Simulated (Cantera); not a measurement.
Cantera with NASA thermochemical tables; ideal gases at 1 bar, condensed phases pure. Values are per mole of reaction as written; species without (g) are pure solids or liquids, kept so even where they would boil at 1 bar.

Problem. Between 548 and 1148 K, where is each reaction favourable under standard conditions?
- 2 LiOH → 2 Li(g) + 2 O(g) + H2(g)

Solution. 
- 2 LiOH → 2 Li(g) + 2 O(g) + H2(g): ΔG° is 1433 kJ at 548 K and 1080 kJ at 1148 K; it stays positive (K < 1). ΔH° is 1714 kJ and ΔS° 552 J/K at 1148 K.
